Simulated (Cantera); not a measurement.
Ignition delay

Mixture: C2H4 : O2 : N2 = 1 : 2 : 7.52 (molar parts), equivalence ratio 1.5, at 15800 Torr, adiabatic and at constant pressure. Ignition delay is the time to a rise of 400 K.

Detailed kinetics in Cantera: GRI-Mech 3.0 (53 species, 325 reactions). GRI-Mech 3.0 was tuned for natural gas; its chemistry of ethylene as a main component is partial and can be far from experiment. The pressure lies above the range GRI-Mech 3.0 was tuned for (to about 10 atm).

| T0 (K) | delay (ms) |
|---|---|
| 1148 | 2.85 |
| 1223 | 0.589 |
| 1298 | 0.117 |
| 1373 | 0.0275 |
| 1448 | 0.00801 |
| 1523 | 0.00322 |

| Quantity | Result |
|---|---|
| apparent activation energy between 1373 and 1523 K | 250 kJ/mol |
